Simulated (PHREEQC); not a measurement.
PHREEQC input (ion-association model, phreeqc.dat):

```
SOLUTION 1
  temp 25
  units mol/kgw
  pH 7 charge
  F 0.126
  Si 0.005
  N(-3) 0.01
  P 0.15
  S(6) 0.019
END
```

Output (species under 1e-12 mol/kgw left out):

```
Initial solution 1.

-----------------------------Solution composition------------------------------

	Elements           Molality       Moles

	F                 1.260e-01   1.260e-01
	N(-3)             1.000e-02   1.000e-02
	P                 1.500e-01   1.500e-01
	S(6)              1.900e-02   1.900e-02
	Si                5.000e-03   5.000e-03

----------------------------Description of solution----------------------------

                                       pH  =   1.359      Charge balance
                                       pe  =   4.000
    Specific Conductance (µS/cm,  25°C)  = 18124
                        Density (g/cm³)  =   1.00736
                               Volume (L)  =   1.01192
                        Activity of water  =   0.994
                 Ionic strength (mol/kgw)  =   7.273e-02
                       Mass of water (kg)  =   1.000e+00
                 Total alkalinity (eq/kg)  =  -3.040e-01
                       Temperature (°C)  =  25.00
                  Electrical balance (eq)  =  -1.149e-14
 Percent error, 100*(Cat-|An|)/(Cat+|An|)  =  -0.00
                               Iterations  =  15
                                  Total H  = 1.116364e+02
                                  Total O  = 5.618222e+01

----------------------------Distribution of species----------------------------

                                               Log       Log       Log    mole V
   Species          Molality    Activity  Molality  Activity     Gamma  cm³/mol

   H+              5.217e-02   4.374e-02    -1.283    -1.359    -0.077      0.00
   H2O             5.551e+01   9.944e-01     1.744    -0.002     0.000     18.07
F             1.260e-01
   HF              9.286e-02   9.443e-02    -1.032    -1.025     0.007     12.50
   SiF6-2          5.000e-03   2.078e-03    -2.301    -2.682    -0.381     43.47
   F-              1.833e-03   1.439e-03    -2.737    -2.842    -0.105     -1.09
   HF2-            6.524e-04   5.215e-04    -3.186    -3.283    -0.097     22.29
N(-3)         1.000e-02
   NH4+            9.708e-03   7.491e-03    -2.013    -2.125    -0.113     18.14
   NH4SO4-         2.917e-04   2.332e-04    -3.535    -3.632    -0.097     38.01
   NH3             9.597e-11   9.759e-11   -10.018   -10.011     0.007     24.42
P             1.500e-01
   H3PO4           1.255e-01   1.276e-01    -0.902    -0.894     0.007     47.41
   H2PO4-          2.454e-02   1.981e-02    -1.610    -1.703    -0.093     33.51
   HPO4-2          6.765e-08   2.812e-08    -7.170    -7.551    -0.381      7.61
S(6)          1.900e-02
   HSO4-           1.286e-02   1.028e-02    -1.891    -1.988    -0.097     40.50
   SO4-2           5.853e-03   2.416e-03    -2.233    -2.617    -0.384     15.41
   NH4SO4-         2.917e-04   2.332e-04    -3.535    -3.632    -0.097     38.01
Si            5.000e-03
   SiF6-2          5.000e-03   2.078e-03    -2.301    -2.682    -0.381     43.47
   H4SiO4          4.053e-11   4.122e-11   -10.392   -10.385     0.007     52.08

------------------------------Saturation indices-------------------------------

  Phase               SI** log IAP   log K(298 K,   1 atm)

  Chalcedony       -6.83    -10.38   -3.55  SiO2
  H2(g)           -10.77    -13.87   -3.10  H2
  H2O(g)           -1.51     -0.00    1.50  H2O
  NH3(g)          -11.81    -10.01    1.80  NH3
  O2(g)           -61.76    -64.65   -2.89  O2
  Quartz           -6.40    -10.38   -3.98  SiO2
  SiO2(a)          -7.67    -10.38   -2.71  SiO2

**For a gas, SI = log10(fugacity). Fugacity = pressure * phi / 1 atm.
  For ideal gases, phi = 1.
```

Precipitation was switched off in this run. Complexes and solids missing from the database can't appear. SiF6-2 is the database's only silicon fluoride. Rows of some solids may be left out of the saturation table. The pe isn't typed and stays at its default of 4, so the indices of metals, sulfur and redox gases mean little. The printed conductance leaves out ions that have no diffusion coefficient in the database.
